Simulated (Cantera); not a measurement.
**Adiabatic ignition**

An adiabatic, constant-volume homogeneous reactor starts with 3.48 % C₂H₄, 19.3 % O₂, 77.2 % N₂, equivalence ratio 0.54, at 1300 K and 1200 Torr.

Detailed kinetics in Cantera: GRI-Mech 3.0 (53 species, 325 reactions). GRI-Mech 3.0 was tuned for natural gas; its chemistry of ethylene as a main component is partial and can be far from experiment.

| t (s) | T (K) | P (bar) | x C₂H₄ | x O₂ | x H₂O₂ | x HCO | x HCN | x NO |
|---|---|---|---|---|---|---|---|---|
| 6.00e-6 | 1300 | 1.60 | 0.0348 | 0.193 | <1e-12 | 1.62e-12 | <1e-12 | <1e-12 |
| 1.61e-5 | 1300 | 1.60 | 0.0348 | 0.193 | <1e-12 | 1.59e-11 | <1e-12 | <1e-12 |
| 4.32e-5 | 1300 | 1.60 | 0.0348 | 0.193 | 8.23e-11 | 3.72e-9 | <1e-12 | <1e-12 |
| 0.000116 | 2410 | 3.04 | <1e-12 | 0.0893 | 2.18e-7 | 2.15e-8 | 8.63e-12 | 0.000104 |
| 0.000311 | 2632 | 3.27 | <1e-12 | 0.0876 | 3.06e-7 | 2.77e-9 | 1.43e-11 | 0.00140 |
| 0.000834 | 2627 | 3.27 | <1e-12 | 0.0861 | 3.01e-7 | 2.65e-9 | 1.84e-11 | 0.00443 |
| 0.00224 | 2617 | 3.25 | <1e-12 | 0.0835 | 2.91e-7 | 2.48e-9 | 2.43e-11 | 0.01000 |
| 0.00600 | 2607 | 3.24 | <1e-12 | 0.0809 | 2.82e-7 | 2.32e-9 | 2.85e-11 | 0.0154 |
| 0.0161 | 2605 | 3.24 | <1e-12 | 0.0802 | 2.80e-7 | 2.28e-9 | 2.93e-11 | 0.0167 |
| 0.0432 | 2605 | 3.24 | <1e-12 | 0.0802 | 2.80e-7 | 2.28e-9 | 2.94e-11 | 0.0167 |
| 0.116 | 2605 | 3.24 | <1e-12 | 0.0802 | 2.80e-7 | 2.28e-9 | 2.94e-11 | 0.0167 |
| 0.311 | 2605 | 3.24 | <1e-12 | 0.0802 | 2.80e-7 | 2.28e-9 | 2.94e-11 | 0.0167 |
| 0.834 | 2605 | 3.24 | <1e-12 | 0.0802 | 2.80e-7 | 2.28e-9 | 2.94e-11 | 0.0167 |
| 2.24 | 2605 | 3.24 | <1e-12 | 0.0802 | 2.80e-7 | 2.28e-9 | 2.94e-11 | 0.0167 |
| 6.00 | 2605 | 3.24 | <1e-12 | 0.0802 | 2.80e-7 | 2.28e-9 | 2.94e-11 | 0.0167 |
x: mole fraction; the columns are a selection and need not sum to one.

The time of steepest temperature rise is 88.9 µs, the temperature at 6.00 s is 2605 K and the equilibrium temperature is 2605 K. The x(C₂H₄) at 6.00 s is <1e-12 (gas-phase equilibrium <1e-12), the x(O₂) at 6.00 s is 0.0802 (gas-phase equilibrium 0.0802) and the x(H₂O₂) at 6.00 s comes out as 2.80e-7 (gas-phase equilibrium 2.80e-7).
